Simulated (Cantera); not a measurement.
**Silicon carbide growth: SiHCl3 + CH4 + H2**

Charge: 1 mol SiHCl3, 2.5 mol CH4, a varied amount of H2, held at 120 Torr.

Equilibrium computed with Cantera from the NASA thermochemical tables; the gas is ideal and each condensed phase is pure. Candidate condensed phases: C, C6H6, C7H8, C8H18, Si, SiC; 109 gas species. The tables' values for SiCl3 are old estimates. Rates play no part.

Problem. Map the stable condensed phases over T = 998, 1148, 1298, 1448, 1598, 1748, 1898, 2048, 2198, 2348, 2498 K and n(H2) in mol = 110, 160, 210, 260, 310, 360, 420, 470, 520, 570, 620, 670.

Solution. 
```
T in K \ n(H2) in mol
         110 160 210 260 310 360 420 470 520 570 620 670
   2498    A   A   A   A   A   A   A   A   A   A   A   A
   2348    B   B   C   C   C   A   A   A   A   A   A   A
   2198    B   B   B   B   B   C   C   C   C   C   C   C
   2048    B   B   B   B   B   B   B   B   B   B   B   B
   1898    B   B   B   B   B   B   B   B   B   B   B   B
   1748    B   B   B   B   B   B   B   B   B   B   B   B
   1598    B   B   B   B   B   B   B   B   B   B   B   B
   1448    B   B   B   B   B   B   B   B   B   B   B   B
   1298    B   B   B   B   B   B   B   B   B   B   B   B
   1148    B   B   B   B   B   B   C   C   C   C   C   C
    998    C   C   C   C   C   C   C   C   C   C   C   C
```
A: gas only; B: C + SiC; C: SiC.
